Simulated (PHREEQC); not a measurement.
Part of a PHREEQC output (ion-association model, phreeqc.dat) (species under 1e-09 mol/kgw left out):

```
Initial solution 1.

-----------------------------Solution composition------------------------------

	Elements           Molality       Moles

	Cl                4.800e-02   4.800e-02
	Fe(2)             6.100e-02   6.100e-02
	S(6)              6.100e-02   6.100e-02

----------------------------Description of solution----------------------------

                                       pH  =   1.833      Charge balance
                                       pe  =   4.000
    Specific Conductance (µS/cm,  73°C)  = 29738
                        Density (g/cm³)  =   0.98559
                               Volume (L)  =   1.02580
                        Activity of water  =   0.997
                 Ionic strength (mol/kgw)  =   1.519e-01
                       Mass of water (kg)  =   1.000e+00
                 Total alkalinity (eq/kg)  =  -4.800e-02
                       Temperature (°C)  =  73.00
                  Electrical balance (eq)  =  -2.290e-15
 Percent error, 100*(Cat-|An|)/(Cat+|An|)  =  -0.00
                               Iterations  =   9
                                  Total H  = 1.110604e+02
                                  Total O  = 5.575022e+01

----------------------------Distribution of species----------------------------

                                               Log       Log       Log    mole V
   Species          Molality    Activity  Molality  Activity     Gamma  cm³/mol

   H+              1.849e-02   1.468e-02    -1.733    -1.833    -0.100      0.00
   H2O             5.551e+01   9.972e-01     1.744    -0.001     0.000     18.46
Cl            4.800e-02
   Cl-             4.721e-02   3.376e-02    -1.326    -1.472    -0.146     18.16
   FeCl+           7.850e-04   5.793e-04    -3.105    -3.237    -0.132     (0)
Fe(2)         6.100e-02
   Fe+2            3.842e-02   1.243e-02    -1.415    -1.905    -0.490    -19.41
   FeSO4           1.796e-02   1.860e-02    -1.746    -1.731     0.015    -10.83
   FeHSO4+         3.837e-03   2.831e-03    -2.416    -2.548    -0.132     (0)
   FeCl+           7.850e-04   5.793e-04    -3.105    -3.237    -0.132     (0)
   FeOH+           7.954e-09   5.866e-09    -8.099    -8.232    -0.132     (0)
S(6)          6.100e-02
   HSO4-           2.567e-02   1.894e-02    -1.591    -1.723    -0.132     41.86
   FeSO4           1.796e-02   1.860e-02    -1.746    -1.731     0.015    -10.83
   SO4-2           1.354e-02   3.950e-03    -1.868    -2.403    -0.535     17.60
   FeHSO4+         3.837e-03   2.831e-03    -2.416    -2.548    -0.132     (0)

------------------------------Saturation indices-------------------------------

  Phase               SI** log IAP   log K(346 K,   1 atm)

  H2(g)           -11.86    -15.00   -3.13  H2
  H2O(g)           -0.46     -0.00    0.46  H2O
  Melanterite      -2.53     -4.32   -1.78  FeSO4:7H2O
  O2(g)           -45.95    -49.05   -3.09  O2

**For a gas, SI = log10(fugacity). Fugacity = pressure * phi / 1 atm.
  For ideal gases, phi = 1.
```

### Question
What share of the Cl does its main species hold, and what mean charge does dissolved Cl carry?

### Answer
Cl- holds 98 % of the Cl; over all its species the charge per Cl is -0.97.

Precipitation was switched off in this run. Species that the database lacks are ignored. Away from 25 °C the constants follow the database's enthalpies or fits; those with neither stay at their 25 °C values. Rows of some solids may be left out of the saturation table. The pe isn't typed and stays at its default of 4, so the indices of metals, sulfur and redox gases mean little. The printed conductance leaves out ions that have no diffusion coefficient in the database. Solids whose constants lack an enthalpy keep their 25 °C log K in the table.
